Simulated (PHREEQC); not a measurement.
PHREEQC input (Pitzer model, pitzer.dat):

```
SOLUTION 1
  temp 25
  units mol/kgw
  pH 7 charge
  S(6) 0.07
  Mg 0.07
  B 0.037
END
USE solution 1
INCREMENTAL_REACTIONS false
REACTION 1
  H2O -1
  0 9.886 18.011 24.689 30.178 34.689 38.397 41.444
  43.949 46.007 47.699 49.089 50.232 51.172 51.944 52.578
  53.1 53.528 53.88 54.17 54.408 54.603 54.764 54.896 moles
EQUILIBRIUM_PHASES 1
  Brucite 0 0
  Epsomite 0 0
  Hexahydrite 0 0
  Kieserite 0 0
  Boric_acid,s 0 0
SELECTED_OUTPUT 1
  -reset false
  -pH true
  -pe true
  -ionic_strength true
  -water true
  -activities H2O
  -totals B Mg S
  -molalities H+ Mg+2 SO4-2 B(OH)3 OH- HSO4- B(OH)4- B3O3(OH)4- B4O5(OH)4-2 MgB(OH)4+
    MgOH+
  -equilibrium_phases Brucite Epsomite Hexahydrite Kieserite Boric_acid,s
PRINT
  -reset false
END
```

Selected output (columns that matter, 22 of 24 rows; water left (kg) added in front):

```
water left (kg)	pH	mu	B	Mg	S	m_H+	m_Mg+2	m_SO4-2	m_B(OH)3	m_OH-	la_H2O	Epsomite	Boric_acid,s
1	5.3826	0.27999	0.037	0.07	0.07	5.9769e-06	0.069997	0.069993	0.036986	4.2174e-09	-0.00096574	0	0
0.821894	5.3325	0.34067	0.045018	0.085169	0.085169	6.8676e-06	0.085165	0.085161	0.045001	3.9527e-09	-0.0011597	0	0
0.675514	5.2788	0.41449	0.054773	0.10362	0.10362	7.957e-06	0.10362	0.10361	0.054751	3.6909e-09	-0.0013931	0	0
0.555203	5.2208	0.5043	0.066642	0.12608	0.12608	9.3118e-06	0.12607	0.12607	0.066614	3.4279e-09	-0.0016745	0	0
0.456313	5.1573	0.61359	0.081085	0.1534	0.1534	1.1029e-05	0.1534	0.15339	0.081047	3.1599e-09	-0.002014	0	0
0.375043	5.0871	0.74655	0.098655	0.18665	0.18665	1.3249e-05	0.18664	0.18662	0.098604	2.8842e-09	-0.0024239	0	0
0.253345	4.9217	1.1052	0.14605	0.2763	0.2763	2.0128e-05	0.27629	0.27627	0.14595	2.3098e-09	-0.0035178	0	0
0.208215	4.8239	1.3447	0.1777	0.33619	0.33619	2.5543e-05	0.33617	0.33614	0.17756	2.0175e-09	-0.0042422	0	0
0.171138	4.7148	1.636	0.2162	0.40903	0.40903	3.3074e-05	0.40901	0.40896	0.21599	1.7306e-09	-0.0051194	0	0
0.140655	4.5935	1.9906	0.26305	0.49767	0.49767	4.3676e-05	0.49765	0.49759	0.26276	1.4568e-09	-0.0061861	0	0
0.115613	4.4597	2.4218	0.32003	0.60547	0.60547	5.8689e-05	0.60544	0.60535	0.3196	1.2036e-09	-0.0074905	0	0
0.0950211	4.3124	2.9466	0.38939	0.73668	0.73668	8.0021e-05	0.73665	0.73652	0.38876	9.7628e-10	-0.0091048	0	0
0.0780862	4.1508	3.5856	0.47384	0.89645	0.89645	0.00011025	0.89642	0.89622	0.47294	7.776e-10	-0.011138	0	0
0.064178	3.9736	4.3627	0.57652	1.0907	1.0907	0.0001526	1.0907	1.0904	0.57523	6.0835e-10	-0.013755	0	0
0.052756	3.7789	5.3072	0.70134	1.3269	1.3269	0.00021073	1.3268	1.3264	0.6995	4.6718e-10	-0.017229	0	0
0.0433519	3.5631	6.4584	0.85348	1.6147	1.6147	0.00028801	1.6147	1.6141	0.85086	3.5132e-10	-0.022013	0	0
0.029299	3.3608	9.5561	0.85937	2.3892	2.3892	0.00026123	2.3891	2.3885	0.85666	3.5135e-10	-0.035427	0	0.011821
0.0240742	3.2358	11.63	0.84345	2.9077	2.9077	0.00021743	2.9076	2.907	0.84081	3.5279e-10	-0.048135	0	0.016695
0.0180594	3.1839	12.471	0.83709	3.1179	3.1179	0.00019838	3.1178	3.1172	0.83447	3.5158e-10	-0.054319	0.013692	0.021883
0.0122695	3.1839	12.471	0.83709	3.1179	3.1179	0.00019838	3.1178	3.1172	0.83447	3.5158e-10	-0.054319	0.031745	0.026729
0.00748911	3.1839	12.471	0.83709	3.1179	3.1179	0.00019838	3.1178	3.1172	0.83447	3.5158e-10	-0.054319	0.04665	0.030731
0.00356978	3.1839	12.471	0.83709	3.1179	3.1179	0.00019838	3.1178	3.1172	0.83447	3.5158e-10	-0.054319	0.05887	0.034012
```

Complexes and solids missing from the database can't appear.
